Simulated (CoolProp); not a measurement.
The fluid at 295.33 K and 0.142 MPa (liquid) is heated at constant pressure to 384.1 K. The same conditions are run with several fluids, on thermodynamics alone (safety and materials aside).

Model: reference Helmholtz-energy equation of state of each fluid (acetone: Lemmon 2006; n-heptane: Span 2003; ethanol: Schroeder 2014; n-decane: Lemmon 2006; 1,2-dichloroethane: Thol 2015), in CoolProp.

Task: Rank acetone, n-heptane, ethanol, n-decane, 1,2-dichloroethane by heat (kJ/kg), highest first.

Result: ethanol (1050), acetone (659), n-heptane (522), 1,2-dichloroethane (430), n-decane (209)

```tsv
fluid	final phase	final density (kg/m³)
acetone	gas	2.68
n-heptane	gas	4.77
ethanol	gas	2.11
n-decane	liquid	659
1,2-dichloroethane	gas	4.55
```
